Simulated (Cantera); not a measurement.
A closed system holds: 1 mol CHF3, 0.0073 mol CH4, 0.17 mol H2, held at 3300 K.

Points: P (Pa) = 1, 5.2, 27, 140, 720, 3700, 19000, 100000.

Cantera's Mixture.equilibrate('TP', solver="vcs", rtol=1e-11, max_steps=5000) on the NASA tables stopped like this:

```
ERROR: FAILURE its = 5001!

*******************************************************************************
CanteraError thrown by MultiPhase::equilibrate:
VCS solver failed. Return code: -1
*******************************************************************************
```

What got this run through?

Several could match; the one computed here: The failure is numerical, not chemical. The same input converged with solver="gibbs", rtol=1e-10, max_steps=50000, and the result passed a check of the equilibrium conditions:
```
log10 of partial pressures in bar; condensed amounts in mol
      P/Pa         F        HF         H         C       CF2        CF        C3     C(gr)
         1    -5.254    -7.980    -5.595    -5.729   -12.872    -8.507    -9.929         0
       5.2    -4.539    -6.553    -4.883    -5.024   -10.735    -7.086    -7.811         0
        27    -3.825    -5.143    -4.186    -4.373    -8.658    -5.721    -5.858         0
       140    -3.121    -3.816    -3.563    -3.894    -6.772    -4.539    -4.421         0
       720    -2.451    -2.726    -3.143    -3.562    -5.099    -3.537    -3.426         0
      3700    -1.793    -1.859    -2.934    -3.301    -3.522    -2.618    -2.643         0
   1.9e+04    -1.136    -1.071    -2.803    -3.169    -2.077    -1.829    -2.248    0.3179
     1e+05    -0.540    -0.292    -2.620    -3.169    -0.884    -1.233    -2.248    0.4427
```

The gas is ideal and each condensed phase is pure. Gases not in the tables: C2F6 and larger saturated fluorocarbons.
